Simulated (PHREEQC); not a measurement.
Brine (model solution)

Dissolve 0.23 mol Na2SO4 and 0.022 mol H3BO3 per kg of water at 25 °C. Closed to the air; pH follows from the charge balance.

Model: Pitzer model, pitzer.dat, run in PHREEQC.

Task: Give the saturation index SI = log(IAP/K) of Boric_acid,s (B(OH)3), Thenardite (Na2SO4), before anything precipitates. Which could form?

Result: Boric_acid,s -1.66; Thenardite -2.38. All of them are undersaturated. (pH 5.72.)

A positive SI says that a solid can form, not how fast.
